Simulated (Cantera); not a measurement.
Charge: 1 mol Ti, 280 mol H₂, 25 mol N₂, at 1723 K and 23.0 mbar.

Equilibrium computed with Cantera from the NASA thermochemical tables; the gas is ideal and each condensed phase is pure. Candidate condensed phases: Ti, TiN; 10 gas species. TiN: taken at fixed stoichiometry. Equilibrium is a limit: real reactors are often held back by kinetics, nucleation or transport.

Base state: H₂ 0.918, N₂ 0.0804, H 0.00115 (mole fractions); condensed: TiN(s).

Problem. What changes in the equilibrium state with this change: pressure from 23.0 mbar to 0.110 bar?

Solution. 
```
species       before     after
-----------  -------  --------
H₂             0.918     0.919
N₂            0.0804    0.0804
H            0.00115  0.000527
TiN(s), mol     1.00      1.00
```
